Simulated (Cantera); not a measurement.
Input: 1 mol Fe₂O₃, 0.25 mol Cl₂, 0.29 mol N₂, 0.023 mol HCl.

These are equilibrium values from Cantera (NASA tables, ideal gas, pure condensed phases), not measurements of a reactor. Candidate condensed phases: Fe, FeCl₂, FeCl₃, FeO, Fe(OH)₂, Fe(OH)₃, Fe₂O₃, Fe₃O₄, H₂O, NH₄Cl; 37 gas species. Mutual solubility and eutectic melting of coexisting phases are not modelled. Condensed phases not in the tables: FeOCl. The numbers say what is thermodynamically allowed, not how fast it happens.

Stable condensed phases, one row left out:

```
T in °C \ P in Pa
            1000    3200   10000   32000  100000  320000 1000000
   1302        A       A       B       C       C       C       C
   1227        A       C       C       C       C       C       C
   1077        C       C       C       C       C       C       C
   1002        C       C       C       C       C       C       C
    927        C       C       C       C       C       C       C
    852        C       C       C       C       C       C       C
    777        C       C       C       C       C       C       C
    702        C       C       C       C       C       C       C
    627        C       C       C       C       C       C       C
    552        C       C       C       C       C       C       C
```

A: Fe₃O₄; B: Fe₂O₃ + Fe₃O₄; C: Fe₂O₃.

### Question
Give the row for 1152 °C.

### Answer
1000: Fe₂O₃; 3200: Fe₂O₃; 10000: Fe₂O₃; 32000: Fe₂O₃; 100000: Fe₂O₃; 320000: Fe₂O₃; 1000000: Fe₂O₃.
